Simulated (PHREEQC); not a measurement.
# Hard or scaling water: speciation

Consider water at 25 °C with 6.3 mmol/kgw Ca(HCO3)2, 1.9 mmol/kgw Na2SO4 and 7.1 mmol/kgw MgSO4. Closed to the air; pH follows from the charge balance.

The numbers come from PHREEQC with the ion-association model, wateq4f.dat.

**Question.** Give the saturation index SI = log(IAP/K) of Epsomite (MgSO4:7H2O), Nahcolite (NaHCO3), before anything precipitates. Which could form?

**Answer.** Epsomite -2.99; Nahcolite -3.98. All of them are undersaturated. (pH 7.88.)
